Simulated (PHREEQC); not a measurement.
Part of a PHREEQC output (ion-association model, phreeqc.dat) (species under 1e-09 mol/kgw left out):

```
Initial solution 1.

-----------------------------Solution composition------------------------------

	Elements           Molality       Moles

	C(4)              1.355e-05   1.355e-05  Equilibrium with CO2(g)
	P                 1.900e-03   1.900e-03

----------------------------Description of solution----------------------------

                                       pH  =   2.823      Charge balance
                                       pe  =   4.000
    Specific Conductance (µS/cm,  25°C)  = 580
                        Density (g/cm³)  =   0.99716
                               Volume (L)  =   1.00303
                        Activity of water  =   1.000
                 Ionic strength (mol/kgw)  =   1.568e-03
                       Mass of water (kg)  =   1.000e+00
                 Total alkalinity (eq/kg)  =  -1.900e-03
                       Total CO2 (mol/kg)  =   1.355e-05
                       Temperature (°C)  =  25.00
                  Electrical balance (eq)  =  -1.199e-11
 Percent error, 100*(Cat-|An|)/(Cat+|An|)  =  -0.00
                               Iterations  =  21
                                  Total H  = 1.110181e+02
                                  Total O  = 5.551384e+01

----------------------------Distribution of species----------------------------

                                               Log       Log       Log    mole V
   Species          Molality    Activity  Molality  Activity     Gamma  cm³/mol

   H+              1.568e-03   1.504e-03    -2.805    -2.823    -0.018      0.00
   H2O             5.551e+01   9.999e-01     1.744    -0.000     0.000     18.07
C(4)          1.355e-05
   CO2             1.354e-05   1.355e-05    -4.868    -4.868     0.000     34.43
   HCO3-           4.184e-09   4.006e-09    -8.378    -8.397    -0.019     24.69
P             1.900e-03
   H2PO4-          1.568e-03   1.501e-03    -2.805    -2.824    -0.019     33.22
   H3PO4           3.322e-04   3.324e-04    -3.479    -3.478     0.000     47.41
   HPO4-2          7.379e-08   6.197e-08    -7.132    -7.208    -0.076      6.74

------------------------------Saturation indices-------------------------------

  Phase               SI** log IAP   log K(298 K,   1 atm)

  CO2(g)           -3.40     -4.87   -1.47  CO2	 Pressure   0.0 atm, phi 1.000
  H2(g)           -13.69    -16.80   -3.10  H2
  H2O(g)           -1.50     -0.00    1.50  H2O
  O2(g)           -55.90    -58.79   -2.89  O2

**For a gas, SI = log10(fugacity). Fugacity = pressure * phi / 1 atm.
  For ideal gases, phi = 1.
```

Problem. What share of the P does its main species hold, and what mean charge does dissolved P carry?

Solution. H2PO4- holds 83 % of the P; over all its species the charge per P is -0.83.

Precipitation was switched off in this run. Species that the database lacks are ignored. Rows of some solids may be left out of the saturation table. The pe isn't typed and stays at its default of 4, so the indices of metals, sulfur and redox gases mean little.
